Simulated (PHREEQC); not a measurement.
0.33 g of hydrous ferric oxide (600 m²/g; 0.2 weak and 0.005 strong sites per Fe, Dzombak-Morel constants, diffuse double layer) in 1 kg of water with 0.005 mol/kgw of an inert sodium salt and 4.6e-05 mol/kgw CuCl2 and 1.2e-06 mol/kgw MnCl2, at 25 °C; the pH is set by adding NaOH or the inert anion's acid. The system is closed to oxygen. No CO2 enters from the air. No solid was allowed to form.

Base run: PHREEQC, ion-association model, wateq4f.dat. Each further column changes one thing. The table gives Cu sorbed (%).

| pH | base | no electrostatic term (-no_edl) | background salt from 0.005 to 0.0005 mol/kgw | oxide from 0.33 to 1.7 g/kgw |
|---|---|---|---|---|
| 4 | 3.1 | 5.6 | 2.3 | 14.3 |
| 4.38 | 11.2 | 20.5 | 8.8 | 41.1 |
| 5.12 | 52.6 | 77.0 | 47.8 | 91.8 |
| 5.5 | 79.0 | 94.4 | 75.7 | 98.1 |
| 5.88 | 93.9 | 98.9 | 93.1 | 99.6 |
| 6.62 | 99.6 | 99.9 | 99.6 | 100.0 |
| 7 | 99.9 | 100.0 | 99.8 | 100.0 |
| 7.38 | 99.9 | 100.0 | 99.9 | 100.0 |
| 8.12 | 99.9 | 99.9 | 99.9 | 100.0 |
| 8.5 | 99.9 | 99.8 | 99.9 | 100.0 |
| 8.88 | 99.9 | 99.3 | 99.9 | 100.0 |
| 9.62 | 99.9 | 89.8 | 99.9 | 100.0 |
| 10 | 99.8 | 66.9 | 99.9 | 100.0 |

The database's constant for dissolved Cu(OH)2 is higher than later reviews accept. In at least one series the solution becomes supersaturated in solids that the run did not let form, among them Tenorite.
